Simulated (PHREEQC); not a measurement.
Predominance of Mn at 40 °C: total Mn 4e-08 mol/kgw, C(4) 0.0008, in an inert sodium salt; pH is set by adding NaOH or an inert acid, and the ionic strength runs from 0.0034 to 0.45 mol/kgw over the map. No CO2 enters from the air. The second axis is pe, inside the stability field of water, with full redox equilibrium; C(-4) is shut off. Solids allowed: Rhodochrosite, Pyrochroite, Pyrolusite, Manganite, Hausmannite, Bixbyite. Others were left out.  Each point names the form that holds most of the Mn.

Model: ion-association model, wateq4f.dat, run in PHREEQC.

Q: Which form predominates at each of these points? (1) pH 8, pe 9.5 (Eh 0.59 V); (2) pH 13, pe 5 (Eh 0.31 V); (3) pH 12, pe -1 (Eh -0.06 V); (4) pH 4, pe 11 (Eh 0.68 V); (5) pH 12, pe 0.5 (Eh 0.03 V); (6) pH 10, pe -2.5 (Eh -0.16 V).

A: (1) Pyrolusite (solid); (2) Pyrolusite (solid); (3) Hausmannite (solid); (4) Mn+2; (5) Hausmannite (solid); (6) MnCO3 (aq).

Phases and species missing from the database can't appear, and slow reactions may keep a real system off this map. At this temperature some constants are extrapolated from 25 °C, and those without enthalpy data are left unchanged.
